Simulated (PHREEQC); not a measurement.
Model water analysis in mg/kgw, 15 °C, pH 6.71, pe 8:

```json
[
 {"constituent": "Na", "mg/kgw": "2640"},
 {"constituent": "K", "mg/kgw": "298"},
 {"constituent": "Ca", "mg/kgw": "169"},
 {"constituent": "Mg", "mg/kgw": "199"},
 {"constituent": "Cl", "mg/kgw": "2780"},
 {"constituent": "S(6) as SO4", "mg/kgw": "2960"},
 {"constituent": "Alkalinity as HCO3", "mg/kgw": "254"},
 {"constituent": "Zn", "mg/kgw": "1.14"},
 {"constituent": "O(0) (dissolved oxygen)", "mg/kgw": "2.23"},
 {"constituent": "Br", "mg/kgw": "41"},
 {"constituent": "Ba", "mg/kgw": "2.75"},
 {"constituent": "Sr", "mg/kgw": "293"}
]
```

Valence states are taken as typed.

The numbers come from PHREEQC with the ion-association model, wateq4f.dat.

Precipitation was switched off in this run.

Problem. Order these Mg species by the share of Mg that they hold, largest first: Mg+2, MgHCO3+, MgSO4.

Solution. Mg+2 (69 %), MgSO4 (30 %), MgHCO3+ (1.1 %)

The pH is 6.71 and the ionic strength 0.169 mol/kgw. The solution is supersaturated, for example in Barite, Celestite, so a real one may precipitate; this is no full list.
